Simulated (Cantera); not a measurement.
Input (Python, Cantera) and output of one run.

```python
import numpy as np
import cantera as ct

gas_names = """
    BOCL CL O3
""".split()
cond_names = """
    B(b) B(L)
""".split()


# ... load() reads the species with a 1 bar reference pressure and builds the phases ...
species = {s.name: s for s in load("nasa_gas.yaml", gas_names) + load("nasa_condensed.yaml", cond_names)}
# Each term lists the table entries of one substance; the one whose range holds T is used.
reactions = {
    '3 BOCl(g) = 3 B + 3 Cl(g) + O3(g)':
        [(-3, ['BOCL']), (3, ['B(b)', 'B(L)']), (3, ['CL']), (1, ['O3'])],
}


def pick(names, T):
    return next(species[n] for n in names if species[n].thermo.min_temp <= T <= species[n].thermo.max_temp)


results = []
for label, terms in reactions.items():
    print(label)
    print("     T/K   dH/kJ  dS/(J/K)   dG/kJ   log10 K")
    for T in [1125, 1275, 1425, 1575, 1725, 1875, 2025, 2175, 2325, 2475, 2625]:
        used = [(nu, pick(names, T)) for nu, names in terms]
        dH = sum(nu * s.thermo.h(T) for nu, s in used) / 1e6
        dS = sum(nu * s.thermo.s(T) for nu, s in used) / 1e3
        dG = dH - T * dS / 1e3
        logK = -dG * 1e6 / (ct.gas_constant * T * np.log(10))
        results.append((label, T, dH, dS, dG, logK, [s.name for _, s in used]))
        print(f"{T:8g} {dH:8.1f} {dS:8.1f} {dG:8.1f} {logK:8.2f}")
```

It prints:

```
3 BOCl(g) = 3 B + 3 Cl(g) + O3(g)
     T/K   dH/kJ  dS/(J/K)   dG/kJ   log10 K
    1125   1471.4     64.0   1399.5   -64.98
    1275   1475.1     67.0   1389.6   -56.93
    1425   1478.8     69.8   1379.4   -50.56
    1575   1482.8     72.4   1368.7   -45.39
    1725   1487.2     75.1   1357.6   -41.11
    1875   1492.1     77.8   1346.2   -37.50
    2025   1497.6     80.7   1334.3   -34.42
    2175   1503.7     83.6   1322.0   -31.75
    2325   1510.5     86.6   1309.2   -29.41
    2475   1668.9    153.9   1288.0   -27.18
    2625   1677.2    157.2   1264.6   -25.16
```

Standard-state values (1 bar) from the NASA 1993 polynomials, evaluated with Cantera. The tables' values for BOCl are old estimates. Condensed species are held in their standard states even where they would react or evaporate.
